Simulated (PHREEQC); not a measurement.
A made-up water analysis in mmol/kgw, 65 °C, pH 6.38, pe 8.5: Na 259; K 15.4; Ca 31.3; Mg 35.6; Cl 322; S(6) 36.1; Alkalinity (meq/kgw) 1.05; Si 0.0532; Sr 0.0826; Ba 0.02; Ni 0.571; Li 1.05.

Valence states are taken as typed.

Model: ion-association model, wateq4f.dat, run in PHREEQC.

This is a speciation only: nothing precipitates in the calculation.

Problem. Predict the ionic strength, charge-balance error, activity of water.

Solution. ionic strength 0.433 mol/kgw; charge-balance error 2.1 %; activity of water 0.988.

Problem. In which forms is Mg present?

Solution. Mg+2 70 %, MgSO4 30 % of the Mg.

The solution is supersaturated, for example in Barite, so a real one may precipitate; this is no full list. Constants without temperature data keep their 25 °C values here.
